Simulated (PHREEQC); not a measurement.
Part of a PHREEQC output (ion-association model, phreeqc.dat) (species under 1e-09 mol/kgw left out):

```
Initial solution 1.

-----------------------------Solution composition------------------------------

	Elements           Molality       Moles

	F                 5.930e-02   5.930e-02
	Tma               1.300e-03   1.300e-03

----------------------------Description of solution----------------------------

                                       pH  =   2.236      Charge balance
                                       pe  =   4.000
    Specific Conductance (µS/cm,  25°C)  = 2397
                        Density (g/cm³)  =   0.99767
                               Volume (L)  =   1.00362
                        Activity of water  =   0.999
                 Ionic strength (mol/kgw)  =   7.602e-03
                       Mass of water (kg)  =   1.000e+00
                 Total alkalinity (eq/kg)  =  -5.800e-02
                       Temperature (°C)  =  25.00
                  Electrical balance (eq)  =  -6.244e-13
 Percent error, 100*(Cat-|An|)/(Cat+|An|)  =  -0.00
                               Iterations  =   8
                                  Total H  = 1.110704e+02
                                  Total O  = 5.550622e+01

----------------------------Distribution of species----------------------------

                                               Log       Log       Log    mole V
   Species          Molality    Activity  Molality  Activity     Gamma  cm³/mol

   H+              6.302e-03   5.809e-03    -2.201    -2.236    -0.035      0.00
   H2O             5.551e+01   9.989e-01     1.744    -0.000     0.000     18.07
F             5.930e-02
   HF              5.046e-02   5.055e-02    -1.297    -1.296     0.001     12.50
   F-              6.369e-03   5.803e-03    -2.196    -2.236    -0.040     -1.26
   HF2-            1.233e-03   1.126e-03    -2.909    -2.949    -0.040     22.11
Tma           1.300e-03
   Tma+            1.300e-03   1.186e-03    -2.886    -2.926    -0.040     (0)

------------------------------Saturation indices-------------------------------

  Phase               SI** log IAP   log K(298 K,   1 atm)

  H2(g)           -12.52    -15.62   -3.10  H2
  H2O(g)           -1.50     -0.00    1.50  H2O
  O2(g)           -58.25    -61.14   -2.89  O2

**For a gas, SI = log10(fugacity). Fugacity = pressure * phi / 1 atm.
  For ideal gases, phi = 1.
```

Task: What share of the F does its main species hold, and what mean charge does dissolved F carry?

Result: HF holds 85 % of the F; over all its species the charge per F is -0.13.

This is a speciation only: nothing precipitates in the calculation. (CH3)4N+ isn't in the database: it is added as a free cation with an ion size of 4 Å. Rows of some solids may be left out of the saturation table. The pe isn't typed and stays at its default of 4, so the indices of metals, sulfur and redox gases mean little. The printed conductance leaves out ions that have no diffusion coefficient in the database.
